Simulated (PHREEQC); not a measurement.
PHREEQC input (ion-association model, wateq4f.dat):

```
SOLUTION_SPECIES
  PO4-3 + 3H+ = H3PO4  # constants of phreeqc.dat
    -log_k 21.721
    -delta_h -10.1 kJ
SOLUTION 1
  temp 25
  units mol/kgw
  pH 7 charge
  C(4) 0.03
  K 0.0613
  P 0.0013
END
```

Output (species under 1e-10 mol/kgw left out):

```
Initial solution 1.

-----------------------------Solution composition------------------------------

	Elements           Molality       Moles

	C(4)              3.000e-02   3.000e-02
	K                 6.130e-02   6.130e-02
	P                 1.300e-03   1.300e-03

----------------------------Description of solution----------------------------

                                       pH  =  11.015      Charge balance
                                       pe  =   4.000
                        Activity of water  =   0.998
                 Ionic strength (mol/kgw)  =   9.002e-02
                       Mass of water (kg)  =   1.000e+00
                 Total alkalinity (eq/kg)  =   6.000e-02
                       Total CO2 (mol/kg)  =   3.000e-02
                       Temperature (°C)  =  25.00
                  Electrical balance (eq)  =  -3.473e-12
 Percent error, 100*(Cat-|An|)/(Cat+|An|)  =  -0.00
                               Iterations  =   9
                                  Total H  = 1.110177e+02
                                  Total O  = 5.560276e+01

----------------------------Distribution of species----------------------------

                                               Log       Log       Log    mole V
   Species          Molality    Activity  Molality  Activity     Gamma  cm³/mol

   OH-             1.345e-03   1.035e-03    -2.871    -2.985    -0.114     (0)
   H2O             5.551e+01   9.984e-01     1.744    -0.001     0.000     18.07
C(4)          3.000e-02
   CO3-2           2.719e-02   1.084e-02    -1.566    -1.965    -0.399     (0)
   HCO3-           2.809e-03   2.232e-03    -2.551    -2.651    -0.100     (0)
   CO2             4.756e-08   4.856e-08    -7.323    -7.314     0.009     (0)
K             6.130e-02
   K+              6.125e-02   4.728e-02    -1.213    -1.325    -0.112     (0)
   KHPO4-          4.901e-05   3.894e-05    -4.310    -4.410    -0.100     (0)
P             1.300e-03
   HPO4-2          1.086e-03   4.224e-04    -2.964    -3.374    -0.410     (0)
   PO4-3           1.650e-04   1.972e-05    -3.783    -4.705    -0.923     (0)
   KHPO4-          4.901e-05   3.894e-05    -4.310    -4.410    -0.100     (0)
   H2PO4-          8.272e-08   6.572e-08    -7.082    -7.182    -0.100     (0)

------------------------------Saturation indices-------------------------------

  Phase               SI** log IAP   log K(298 K,   1 atm)

  CO2(g)           -5.85     -7.31   -1.47  CO2
  H2(g)           -30.03    -33.18   -3.15  H2
  H2O(g)           -1.51     -0.00    1.51  H2O
  O2(g)           -23.13    -26.02   -2.89  O2

**For a gas, SI = log10(fugacity). Fugacity = pressure * phi / 1 atm.
  For ideal gases, phi = 1.
```

No solid was allowed to form. Species that the database lacks are ignored. H3PO4, which wateq4f.dat lacks, is added to it with the constant of phreeqc.dat. Rows of some solids may be left out of the saturation table. The pe isn't typed and stays at its default of 4, so the indices of metals, sulfur and redox gases mean little.
